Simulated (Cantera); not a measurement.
Cantera with NASA thermochemical tables; ideal gases at 1 bar, condensed phases pure. Values are per mole of reaction as written; species without (g) are pure solids or liquids, kept so even where they would boil at 1 bar.

NF₃(g) + B = N(g) + BF₃(g), with ΔH° = -531.2 kJ and ΔS° = 141.1 J/K at 300 K.

Task: How far is the shortcut ΔG° ≈ ΔH°(300 K) − T·ΔS°(300 K) from the full temperature-dependent value at 973, 1073, 1173, 1273, 1373 K?

Result: 
| T (K) | shortcut (kJ) | full (kJ) | difference (kJ) | difference in log10 K |
|---|---|---|---|---|
| 973 | -668.5 | -668.0 | -0.5 | 0.03 |
| 1073 | -682.6 | -681.7 | -0.9 | 0.04 |
| 1173 | -696.7 | -695.3 | -1.4 | 0.06 |
| 1273 | -710.8 | -708.9 | -2.0 | 0.08 |
| 1373 | -724.9 | -722.3 | -2.6 | 0.10 |
The shortcut ignores the heat-capacity change of the reaction.
